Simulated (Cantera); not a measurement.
Input: 1 mol c-C4F8, 8.1 mol H2, 0.033 mol HCl, held at 2625 °C and 490 Pa.

Method: chemical equilibrium by Gibbs-energy minimisation in Cantera with the NASA 1993 tables (ideal gas, pure condensed phases). Candidate condensed phases: C, C6H6, C7H8, C8H18; 118 gas species. The feed counts by its element totals alone. Kinetics and transport are ignored.

Base state: HF 0.484, H 0.403, H2 0.0610, C3 0.0206, F 0.0163, C 0.00379, C2H2 (acetylene) 0.00279, C2H 0.00272 (mole fractions); condensed: C(graphite).

Problem. What changes in the equilibrium state with this change: H2 from 8.1 to 1.2 mol?

Solution. 
```
species            before    after
----------------  -------  -------
F                  0.0163    0.598
HF                  0.484    0.291
CF                0.00152   0.0555
H                   0.403  0.00663
H2                 0.0610  1.65e-5
CF2               1.33e-5   0.0178
C3                 0.0206   0.0206
CF3                 <1e-9  1.30e-5
C4H2              5.33e-5  1.44e-8
C2H2 (acetylene)  0.00279  7.56e-7
CH                3.50e-5  5.76e-7
C(graphite), mol     2.66     2.82
```

Problem. What changes in the equilibrium state with this change: H2 from 8.1 to 0.091 mol?

Solution. 
```json
[
 {"species": "F", "before": "0.0163", "after": "0.831"},
 {"species": "CF", "before": "0.00152", "after": "0.0771"},
 {"species": "CF2", "before": "1.33e-5", "after": "0.0344"},
 {"species": "HF", "before": "0.484", "after": "0.0265"},
 {"species": "H", "before": "0.403", "after": "0.000434"},
 {"species": "H2", "before": "0.0610", "after": "7.09e-8"},
 {"species": "C3", "before": "0.0206", "after": "0.0206"},
 {"species": "C2H2 (acetylene)", "before": "0.00279", "after": "3.24e-9"},
 {"species": "C4H2", "before": "5.33e-5", "after": "<1e-9"},
 {"species": "CF3", "before": "<1e-9", "after": "3.50e-5"},
 {"species": "C2F2", "before": "5.52e-9", "after": "1.43e-5"},
 {"species": "C(graphite), mol", "before": "2.66", "after": "2.54"}
]
```
